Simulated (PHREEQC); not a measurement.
0.2 mol of Chalcedony (SiO2) is brought to equilibrium with 1 kg of water holding 0.0021 mol/kgw HCl, with rising amounts of ZnCl2, at 25 °C. Oxygen alone is held at its pressure in air (log pO2 = -0.68). CO2 from the air is kept out. The run lets Chalcedony, Zn(OH)2(e) precipitate or redissolve, and no other solid.

Model: ion-association model, phreeqc.dat, run in PHREEQC.

| ZnCl2 added (mol) | pH | dissolved Si (mol/kgw) | Zn+2 (mol/kgw) | ZnCl+ (mol/kgw) |
|---|---|---|---|---|
| 0 | 2.70 | 0.000281 | 0 | 0 |
| 0.0208 | 2.75 | 0.000276 | 0.0198 | 0.000986 |
| 0.0417 | 2.77 | 0.000272 | 0.0385 | 0.00300 |
| 0.0625 | 2.77 | 0.000268 | 0.0564 | 0.00567 |
| 0.0833 | 2.78 | 0.000264 | 0.0736 | 0.00882 |
| 0.104 | 2.78 | 0.000260 | 0.0902 | 0.0124 |
| 0.125 | 2.79 | 0.000257 | 0.106 | 0.0163 |
| 0.146 | 2.79 | 0.000253 | 0.122 | 0.0205 |
| 0.167 | 2.79 | 0.000250 | 0.137 | 0.0250 |
| 0.188 | 2.79 | 0.000247 | 0.152 | 0.0296 |
| 0.208 | 2.80 | 0.000244 | 0.166 | 0.0342 |
| 0.229 | 2.80 | 0.000240 | 0.180 | 0.0391 |
| 0.25 | 2.80 | 0.000238 | 0.194 | 0.0441 |

Species that the database lacks are ignored.
